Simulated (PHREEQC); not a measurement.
Part of a PHREEQC output (ion-association model, phreeqc.dat) (species under 1e-09 mol/kgw left out):

```
Initial solution 1.

-----------------------------Solution composition------------------------------

	Elements           Molality       Moles

	Cu(2)             1.800e-04   1.800e-04
	F                 4.000e-03   4.000e-03
	Mn(2)             2.900e-04   2.900e-04
	S(6)              4.700e-04   4.700e-04

----------------------------Description of solution----------------------------

                                       pH  =   2.886      Charge balance
                                       pe  =   4.000
    Specific Conductance (µS/cm,  25°C)  = 640
                        Density (g/cm³)  =   0.99717
                               Volume (L)  =   1.00299
                        Activity of water  =   1.000
                 Ionic strength (mol/kgw)  =   3.119e-03
                       Mass of water (kg)  =   1.000e+00
                 Total alkalinity (eq/kg)  =  -4.000e-03
                       Temperature (°C)  =  25.00
                  Electrical balance (eq)  =   7.045e-13
 Percent error, 100*(Cat-|An|)/(Cat+|An|)  =   0.00
                               Iterations  =   9
                                  Total H  = 1.110164e+02
                                  Total O  = 5.550810e+01

----------------------------Distribution of species----------------------------

                                               Log       Log       Log    mole V
   Species          Molality    Activity  Molality  Activity     Gamma  cm³/mol

   H+              1.376e-03   1.301e-03    -2.861    -2.886    -0.024      0.00
   H2O             5.551e+01   9.999e-01     1.744    -0.000     0.000     18.07
Cu(2)         1.800e-04
   Cu+2            1.680e-04   1.326e-04    -3.775    -3.877    -0.103    -26.53
   CuSO4           8.639e-06   8.645e-06    -5.064    -5.063     0.000     13.09
   CuF+            3.377e-06   3.177e-06    -5.471    -5.498    -0.026     (0)
   CuOH+           1.083e-09   1.019e-09    -8.965    -8.992    -0.027     (0)
F             4.000e-03
   HF              2.567e-03   2.569e-03    -2.591    -2.590     0.000     12.50
   F-              1.400e-03   1.316e-03    -2.854    -2.881    -0.027     -1.29
   HF2-            1.379e-05   1.297e-05    -4.860    -4.887    -0.026     22.08
   CuF+            3.377e-06   3.177e-06    -5.471    -5.498    -0.026     (0)
   MnF+            2.104e-06   1.981e-06    -5.677    -5.703    -0.026     (0)
Mn(2)         2.900e-04
   Mn+2            2.756e-04   2.176e-04    -3.560    -3.662    -0.103    -20.50
   MnSO4           1.234e-05   1.235e-05    -4.909    -4.908     0.000     22.54
   MnF+            2.104e-06   1.981e-06    -5.677    -5.703    -0.026     (0)
S(6)          4.700e-04
   SO4-2           4.061e-04   3.193e-04    -3.391    -3.496    -0.104     14.60
   HSO4-           4.293e-05   4.039e-05    -4.367    -4.394    -0.026     40.30
   MnSO4           1.234e-05   1.235e-05    -4.909    -4.908     0.000     22.54
   CuSO4           8.639e-06   8.645e-06    -5.064    -5.063     0.000     13.09

------------------------------Saturation indices-------------------------------

  Phase               SI** log IAP   log K(298 K,   1 atm)

  H2(g)           -13.82    -16.92   -3.10  H2
  H2O(g)           -1.50     -0.00    1.50  H2O
  Hausmannite     -40.93     20.10   61.03  Mn3O4
  Manganite       -16.35      8.99   25.34  MnOOH
  O2(g)           -55.64    -58.54   -2.89  O2
  Pyrochroite     -13.09      2.11   15.20  Mn(OH)2
  Pyrolusite      -25.50     15.88   41.38  MnO2:H2O

**For a gas, SI = log10(fugacity). Fugacity = pressure * phi / 1 atm.
  For ideal gases, phi = 1.
```

Q: What share of the Cu does its main species hold, and what mean charge does dissolved Cu carry?

A: Cu+2 holds 93 % of the Cu; over all its species the charge per Cu is 1.89.

Precipitation was switched off in this run. Rows of some solids may be left out of the saturation table. The pe isn't typed and stays at its default of 4, so the indices of metals, sulfur and redox gases mean little.
